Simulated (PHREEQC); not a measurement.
HF is added in steps, without added water, to 1 kg of water holding 0.11 mol/kgw CdCl2 and 0.034 mol/kgw H3BO3, at 25 °C. Oxygen alone is held at its pressure in air (log pO2 = -0.68). No CO2 enters from the air. Precipitation was switched off in this run.

Base run: PHREEQC, ion-association model, phreeqc.dat. Each further column changes one thing. The table gives BF2(OH)2- (mol/kgw).

```tsv
HF added (mol)	base	metal-ligand complexes left out	database wateq4f.dat	Debye-Hückel limiting law	Davies equation for every ion
0	0	0	0	0	0
0.000465	2.55e-5	2.67e-5	2.67e-5	?	2.59e-5
0.00093	8.89e-5	9.33e-5	9.21e-5	?	9.04e-5
0.001395	0.000152	0.000160	0.000157	?	0.000155
0.001705	0.000189	0.000199	0.000195	?	0.000193
0.00217	0.000236	0.000248	0.000243	?	0.000240
0.002635	0.000274	0.000289	0.000282	?	0.000280
0.0031	0.000307	0.000323	0.000315	0.000339	0.000313
```

### Question
What belongs in the gaps?

### Answer

- 0.000465, Debye-Hückel limiting law: 2.17e-5
- 0.00093, Debye-Hückel limiting law: 8.45e-5
- 0.001395, Debye-Hückel limiting law: 0.000154
- 0.001705, Debye-Hückel limiting law: 0.000196
- 0.00217, Debye-Hückel limiting law: 0.000252
- 0.002635, Debye-Hückel limiting law: 0.000299

Real BF4- forms and hydrolyses slowly; the run takes it at equilibrium. phreeqc.dat and wateq4f.dat share most of their constants, so their agreement is no independent check.
